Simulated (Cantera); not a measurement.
Standard-state values (1 bar) from the NASA 1993 polynomials, evaluated with Cantera. Values are per mole of reaction as written; species without (g) are pure solids or liquids, kept so even where they would boil at 1 bar.

5 NO(g) + CrO₃(g) ⇌ CrN + 4 NO₂(g)

| T (K) | ΔH° (kJ) | ΔS° (J/K) | ΔG° (kJ) | log10 K |
|---|---|---|---|---|
| 1300 | [?] | [?] | [?] | [?] |
| 1325 | [?] | [?] | [?] | [?] |
| 1350 | -132.7 | -310.9 | 287.1 | -11.11 |
| 1375 | -132.2 | -310.6 | 294.9 | -11.20 |
| 1400 | [?] | [?] | [?] | [?] |
| 1425 | [?] | [?] | [?] | [?] |

Question: Some entries are withheld; supply them.

Answer: 
- 1300, ΔH° (kJ): -133.6
- 1300, ΔS° (J/K): -311.7
- 1300, ΔG° (kJ): 271.6
- 1300, log10 K: -10.91
- 1325, ΔH° (kJ): -133.2
- 1325, ΔS° (J/K): -311.3
- 1325, ΔG° (kJ): 279.3
- 1325, log10 K: -11.01
- 1400, ΔH° (kJ): -131.6
- 1400, ΔS° (J/K): -310.2
- 1400, ΔG° (kJ): 302.6
- 1400, log10 K: -11.29
- 1425, ΔH° (kJ): -131.1
- 1425, ΔS° (J/K): -309.8
- 1425, ΔG° (kJ): 310.4
- 1425, log10 K: -11.38
